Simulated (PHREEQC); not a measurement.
0.088 g of hydrous ferric oxide (600 m²/g; 0.2 weak and 0.005 strong sites per Fe, Dzombak-Morel constants, diffuse double layer) in 1 kg of water with 0.01 mol/kgw of an inert sodium salt and 0.00066 mmol/kgw Ag2SO4, 0.00047 mmol/kgw ZnSO4 and 0.049 mmol/kgw CuSO4, at 25 °C; the pH is set by adding NaOH or the inert anion's acid. Oxygen is held at 0.21 atm. No CO2 enters from the air. Nothing may precipitate in this run.

All values are PHREEQC results (ion-association model, wateq4f.dat), not measurements.

### Question
Predict S sorbed (%), Ag sorbed (%) at pH = 5.33, 7.33, 8.67.

### Answer
```
pH    S sorbed (%)  Ag sorbed (%)
----  ------------  -------------
5.33          75.5            0.1
7.33           7.7            3.1
8.67           0.0           37.8
```

Along this series the solution becomes supersaturated in solids that the run did not let form, among them Tenorite. The database's constant for dissolved Cu(OH)2 is higher than later reviews accept.
